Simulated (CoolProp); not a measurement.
The fluid at 293.15 K and 17.6 MPa is throttled through a valve to 1.17 MPa with no heat exchange. The same conditions are run with several fluids, on thermodynamics alone (safety and materials aside).

Model: reference Helmholtz-energy equation of state of each fluid (neopentane: Lemmon 2006; R245fa: Akasaka 2015; R21: Platzer 1990; R1234yf: Lemmon 2022; m-xylene: Zhou 2012), in CoolProp. The equations of Platzer and Polt are older, rougher fits.

```tsv
fluid	temperature change (K)	final density (kg/m³)
neopentane	…	…
R245fa	+4.4	1340
R21	+6.0	…
R1234yf	…	1100
m-xylene	…	858
```

Q: Complete the blanks.

A: 
- neopentane, temperature change (K): +6.3
- neopentane, final density (kg/m³): 585
- R21, final density (kg/m³): 1370
- R1234yf, temperature change (K): +2.7
- m-xylene, temperature change (K): +8.0
